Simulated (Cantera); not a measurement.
What does this Cantera script print?

```python
import numpy as np
import cantera as ct

gas = ct.Solution("gri30.yaml")
gas.TPX = 1550, 620000, {'C2H6': 0.02, 'O2': 0.0038, 'N2': 1, 'H2': 0.0091}
reactor = ct.IdealGasConstPressureReactor(gas, energy="off", clone=False)
net = ct.ReactorNet([reactor])
net.rtol, net.atol = 1e-08, 1e-18
show = ['C2H6', 'O2', 'NO', 'CH4', 'CH2CO']
times = np.geomspace(5e-05, 3, 10)

steps = ct.SolutionArray(gas, extra=["t"])
rows = []
print(f"{'t/s':>10s}{'T/K':>9s}{'P/Pa':>11s}" + "".join(f"{s:>11s}" for s in show))
for t in times:
    while net.time < t:
        t_next = net.step()
        steps.append(gas.state, t=t_next)
    rows.append([np.interp(t, steps.t, y) for y in (steps.T, steps.P, *steps(*show).X.T)])
    print(f"{t:10.3e}{rows[-1][0]:9.1f}{rows[-1][1]:11.4g}" + "".join(f"{x:11.3e}" for x in rows[-1][2:]))
rate = np.gradient(steps.T, steps.t)
print("integrator steps:", len(steps.t))
if steps.T.max() > steps.T[0] + 200:
    print(f"time of steepest temperature rise: {steps.t[rate.argmax()]:.4e} s")
gas.TPX = 1550, 620000, {'C2H6': 0.02, 'O2': 0.0038, 'N2': 1, 'H2': 0.0091}
gas.equilibrate("TP")
print(f"equilibrium (TP): T = {gas.T:.1f} K  " + "  ".join(f"{s} {gas[s].X[0]:.3e}" for s in show))
```

It prints:

```
       t/s      T/K       P/Pa       C2H6         O2         NO        CH4      CH2CO
 5.000e-05   1550.0    6.2e+05  7.634e-03  3.031e-03  2.466e-09  2.785e-03  1.368e-04
 1.698e-04   1550.0    6.2e+05  7.136e-04  1.590e-03  9.198e-09  5.135e-03  4.333e-04
 5.765e-04   1550.0    6.2e+05  5.315e-05  6.652e-04  1.182e-08  5.775e-03  2.481e-04
 1.957e-03   1550.0    6.2e+05  1.430e-05  2.693e-04  1.077e-08  6.014e-03  5.158e-05
 6.646e-03   1550.0    6.2e+05  4.830e-06  8.529e-05  9.163e-09  6.051e-03  7.353e-06
 2.257e-02   1550.0    6.2e+05  2.884e-06  8.216e-06  6.743e-09  5.960e-03  8.088e-07
 7.663e-02   1550.0    6.2e+05  2.454e-06  6.882e-09  2.808e-09  5.619e-03  2.845e-07
 2.602e-01   1550.0    6.2e+05  1.846e-06  2.042e-15  1.588e-10  4.782e-03  2.772e-07
 8.835e-01   1550.0    6.2e+05  1.199e-06  1.614e-15  1.215e-11  3.637e-03  2.538e-07
 3.000e+00   1550.0    6.2e+05  1.007e-06  8.429e-16  9.457e-12  3.224e-03  1.842e-07
integrator steps: 1730
equilibrium (TP): T = 1550.0 K  C2H6 2.019e-07  O2 1.908e-24  NO 5.070e-15  CH4 1.517e-03  CH2CO 6.345e-09
```

Detailed kinetics in Cantera: GRI-Mech 3.0 (53 species, 325 reactions). GRI-Mech 3.0 stops at C3 and has no aromatics, soot or wall deposition, so with more carbon than oxygen in the feed, carbon stays in small species such as C2H2 where larger ones or solid carbon would form.
